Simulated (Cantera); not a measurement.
A Cantera script and what it prints.

```python
import numpy as np
import cantera as ct

gas_names = [...]  # 123 gases of nasa_gas.yaml made of C, H, O, Si
cond_names = """
    C(gr) C6H6(L) C7H8(L) C8H18(L),n-octa H2O(s) H2O(L) Si(cr) Si(L) SiC(b) SiO2(Lqz) SiO2(hqz) SiO2(L)
""".split()


# ... load() reads the species with a 1 bar reference pressure and builds the phases ...
atoms = {
    'Si': {'Si': 1},
    'CO2': {'C': 1, 'O': 2},
    'H2': {'H': 2},
}
top_T = {'C(gr)': 4500, 'SiC(b)': 3050}  # K; cautious upper limits of use, not melting points


# ... equilibrate(T, P, feed) seeds the gas with the atoms and calls Mixture.equilibrate('TP', solver="vcs", rtol=1e-11, max_steps=5000) ...
results = []
feed = {'Si': 1, 'CO2': 0.33, 'H2': 8}  # mol
for P in [0.1, 0.75, 5.6, 42, 320, 2400, 18000, 130000, 1000000]:
    for T in [948, 1048, 1148, 1248, 1348, 1448, 1548, 1648, 1748, 1848, 1948, 2048]:
        mix = equilibrate(T, P, feed)
        results.append((T, P, feed, dict(zip(mix.species_names, mix.species_moles))))

for T, P, feed, n in results:
    print(f"{T:7g} {P:10.4g}  " + (" + ".join(c for c in cond_names if n.get(c, 0) > 1e-12) or "gas only"))
```

Result:

```
    948        0.1  Si(cr) + SiC(b) + SiO2(hqz)
   1048        0.1  Si(cr) + SiC(b) + SiO2(hqz)
   1148        0.1  Si(cr) + SiC(b)
   1248        0.1  Si(cr) + SiC(b)
   1348        0.1  Si(cr) + SiC(b)
   1448        0.1  Si(cr) + SiC(b)
   1548        0.1  SiC(b)
   1648        0.1  SiC(b)
   1748        0.1  gas only
   1848        0.1  gas only
   1948        0.1  gas only
   2048        0.1  gas only
    948       0.75  Si(cr) + SiC(b) + SiO2(hqz)
   1048       0.75  Si(cr) + SiC(b) + SiO2(hqz)
   1148       0.75  Si(cr) + SiC(b) + SiO2(hqz)
   1248       0.75  Si(cr) + SiC(b)
   1348       0.75  Si(cr) + SiC(b)
   1448       0.75  Si(cr) + SiC(b)
   1548       0.75  Si(cr) + SiC(b)
   1648       0.75  SiC(b)
   1748       0.75  SiC(b)
   1848       0.75  gas only
   1948       0.75  gas only
   2048       0.75  gas only
    948        5.6  Si(cr) + SiC(b) + SiO2(hqz)
   1048        5.6  Si(cr) + SiC(b) + SiO2(hqz)
   1148        5.6  Si(cr) + SiC(b) + SiO2(hqz)
   1248        5.6  Si(cr) + SiC(b) + SiO2(hqz)
   1348        5.6  Si(cr) + SiC(b)
   1448        5.6  Si(cr) + SiC(b)
   1548        5.6  Si(cr) + SiC(b)
   1648        5.6  Si(cr) + SiC(b)
   1748        5.6  SiC(b)
   1848        5.6  SiC(b)
   1948        5.6  gas only
   2048        5.6  gas only
    948         42  Si(cr) + SiC(b) + SiO2(hqz)
   1048         42  Si(cr) + SiC(b) + SiO2(hqz)
   1148         42  Si(cr) + SiC(b) + SiO2(hqz)
   1248         42  Si(cr) + SiC(b) + SiO2(hqz)
   1348         42  Si(cr) + SiC(b) + SiO2(hqz)
   1448         42  Si(cr) + SiC(b)
   1548         42  Si(cr) + SiC(b)
   1648         42  Si(cr) + SiC(b)
   1748         42  Si(L) + SiC(b)
   1848         42  Si(L) + SiC(b)
   1948         42  SiC(b)
   2048         42  gas only
    948        320  Si(cr) + SiC(b) + SiO2(hqz)
   1048        320  Si(cr) + SiC(b) + SiO2(hqz)
   1148        320  Si(cr) + SiC(b) + SiO2(hqz)
   1248        320  Si(cr) + SiC(b) + SiO2(hqz)
   1348        320  Si(cr) + SiC(b) + SiO2(hqz)
   1448        320  Si(cr) + SiC(b) + SiO2(hqz)
   1548        320  Si(cr) + SiC(b)
   1648        320  Si(cr) + SiC(b)
   1748        320  Si(L) + SiC(b)
   1848        320  Si(L) + SiC(b)
   1948        320  Si(L) + SiC(b)
   2048        320  Si(L) + SiC(b)
    948       2400  Si(cr) + SiC(b) + SiO2(hqz)
   1048       2400  Si(cr) + SiC(b) + SiO2(hqz)
   1148       2400  Si(cr) + SiC(b) + SiO2(hqz)
   1248       2400  Si(cr) + SiC(b) + SiO2(hqz)
   1348       2400  Si(cr) + SiC(b) + SiO2(hqz)
   1448       2400  Si(cr) + SiC(b) + SiO2(hqz)
   1548       2400  Si(cr) + SiC(b) + SiO2(hqz)
   1648       2400  Si(cr) + SiC(b)
   1748       2400  Si(L) + SiC(b)
   1848       2400  Si(L) + SiC(b)
   1948       2400  Si(L) + SiC(b)
   2048       2400  Si(L) + SiC(b)
    948    1.8e+04  Si(cr) + SiC(b) + SiO2(hqz)
   1048    1.8e+04  Si(cr) + SiC(b) + SiO2(hqz)
   1148    1.8e+04  Si(cr) + SiC(b) + SiO2(hqz)
   1248    1.8e+04  Si(cr) + SiC(b) + SiO2(hqz)
   1348    1.8e+04  Si(cr) + SiC(b) + SiO2(hqz)
   1448    1.8e+04  Si(cr) + SiC(b) + SiO2(hqz)
   1548    1.8e+04  Si(cr) + SiC(b) + SiO2(hqz)
   1648    1.8e+04  Si(cr) + SiC(b) + SiO2(hqz)
   1748    1.8e+04  Si(L) + SiC(b)
   1848    1.8e+04  Si(L) + SiC(b)
   1948    1.8e+04  Si(L) + SiC(b)
   2048    1.8e+04  Si(L) + SiC(b)
    948    1.3e+05  Si(cr) + SiC(b) + SiO2(hqz)
   1048    1.3e+05  Si(cr) + SiC(b) + SiO2(hqz)
   1148    1.3e+05  Si(cr) + SiC(b) + SiO2(hqz)
   1248    1.3e+05  Si(cr) + SiC(b) + SiO2(hqz)
   1348    1.3e+05  Si(cr) + SiC(b) + SiO2(hqz)
   1448    1.3e+05  Si(cr) + SiC(b) + SiO2(hqz)
   1548    1.3e+05  Si(cr) + SiC(b) + SiO2(hqz)
   1648    1.3e+05  Si(cr) + SiC(b) + SiO2(hqz)
   1748    1.3e+05  Si(L) + SiC(b) + SiO2(L)
   1848    1.3e+05  Si(L) + SiC(b) + SiO2(L)
   1948    1.3e+05  Si(L) + SiC(b)
   2048    1.3e+05  Si(L) + SiC(b)
    948      1e+06  Si(cr) + SiC(b) + SiO2(hqz)
   1048      1e+06  Si(cr) + SiC(b) + SiO2(hqz)
   1148      1e+06  Si(cr) + SiC(b) + SiO2(hqz)
   1248      1e+06  Si(cr) + SiC(b) + SiO2(hqz)
   1348      1e+06  Si(cr) + SiC(b) + SiO2(hqz)
   1448      1e+06  Si(cr) + SiC(b) + SiO2(hqz)
   1548      1e+06  Si(cr) + SiC(b) + SiO2(hqz)
   1648      1e+06  Si(cr) + SiC(b) + SiO2(hqz)
   1748      1e+06  Si(L) + SiC(b) + SiO2(L)
   1848      1e+06  Si(L) + SiC(b) + SiO2(L)
   1948      1e+06  Si(L) + SiC(b) + SiO2(L)
   2048      1e+06  Si(L) + SiC(b) + SiO2(L)
```

Equilibrium computed with Cantera from the NASA thermochemical tables; the gas is ideal and each condensed phase is pure. Each liquid is taken as pure. Mutual solubility and eutectic melting of coexisting phases are not modelled. The tables hold silica as quartz up to 1696 K and as liquid above; real silica turns to tridymite and cristobalite and melts near 1996 K.
